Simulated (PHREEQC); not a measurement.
Part of a PHREEQC output (ion-association model, phreeqc.dat) (species under 1e-09 mol/kgw left out):

```
Initial solution 1.

-----------------------------Solution composition------------------------------

	Elements           Molality       Moles

	Cl                3.600e-02   3.600e-02
	Mg                1.960e-02   1.960e-02
	S(6)              1.600e-03   1.600e-03

----------------------------Description of solution----------------------------

                                       pH  =   5.974      Charge balance
                                       pe  =   4.000
    Specific Conductance (µS/cm,  70°C)  = 8452
                        Density (g/cm³)  =   0.97939
                               Volume (L)  =   1.02299
                        Activity of water  =   0.999
                 Ionic strength (mol/kgw)  =   5.603e-02
                       Mass of water (kg)  =   1.000e+00
                 Total alkalinity (eq/kg)  =  -6.141e-18
                       Temperature (°C)  =  70.00
                  Electrical balance (eq)  =  -2.066e-13
 Percent error, 100*(Cat-|An|)/(Cat+|An|)  =  -0.00
                               Iterations  =   5
                                  Total H  = 1.110124e+02
                                  Total O  = 5.551262e+01

----------------------------Distribution of species----------------------------

                                               Log       Log       Log    mole V
   Species          Molality    Activity  Molality  Activity     Gamma  cm³/mol

   H+              1.269e-06   1.063e-06    -5.897    -5.974    -0.077      0.00
   OH-             1.927e-07   1.519e-07    -6.715    -6.818    -0.103     -3.88
   H2O             5.551e+01   9.990e-01     1.744    -0.000     0.000     18.43
Cl            3.600e-02
   Cl-             3.600e-02   2.849e-02    -1.444    -1.545    -0.102     18.05
Mg            1.960e-02
   Mg+2            1.851e-02   8.148e-03    -1.733    -2.089    -0.356    -22.84
   MgSO4           1.092e-03   1.106e-03    -2.962    -2.956     0.006      6.87
   MgOH+           1.160e-06   9.497e-07    -5.935    -6.022    -0.087     (0)
S(6)          1.600e-03
   MgSO4           1.092e-03   1.106e-03    -2.962    -2.956     0.006      6.87
   SO4-2           5.078e-04   2.116e-04    -3.294    -3.675    -0.380     16.81
   HSO4-           8.458e-08   6.758e-08    -7.073    -7.170    -0.097     41.66

------------------------------Saturation indices-------------------------------

  Phase               SI** log IAP   log K(343 K,   1 atm)

  H2(g)           -20.13    -23.27   -3.14  H2
  H2O(g)           -0.52     -0.00    0.51  H2O
  O2(g)           -30.14    -33.23   -3.09  O2

**For a gas, SI = log10(fugacity). Fugacity = pressure * phi / 1 atm.
  For ideal gases, phi = 1.
```

Task: What share of the Mg does its main species hold, and what mean charge does dissolved Mg carry?

Result: Mg+2 holds 94 % of the Mg; over all its species the charge per Mg is 1.89.

No solid was allowed to form. Constants without temperature data keep their 25 °C values here. Rows of some solids may be left out of the saturation table. The pe isn't typed and stays at its default of 4, so the indices of metals, sulfur and redox gases mean little. Solids whose constants lack an enthalpy keep their 25 °C log K in the table.
